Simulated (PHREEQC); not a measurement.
0.26 mol of Quartz (SiO2) reacts with 1 kg of water at 80 °C by the database's rate law, with 47 m² per mol, salt factor 1. Oxygen is held at 0.21 atm. CO2 is held at log p = -0.5 (atm). Nothing may precipitate in this run.

The numbers come from PHREEQC with the ion-association model, phreeqc.dat.

Question: Predict dissolved Si (mol/kgw), SI of Quartz at time (s) = 31700, 1260000.

Answer: 
| time (s) | dissolved Si (mol/kgw) | SI of Quartz |
|---|---|---|
| 31700 | 2.24e-6 | -2.35 |
| 1260000 | 8.18e-5 | -0.79 |

Constants without temperature data keep their 25 °C values here.
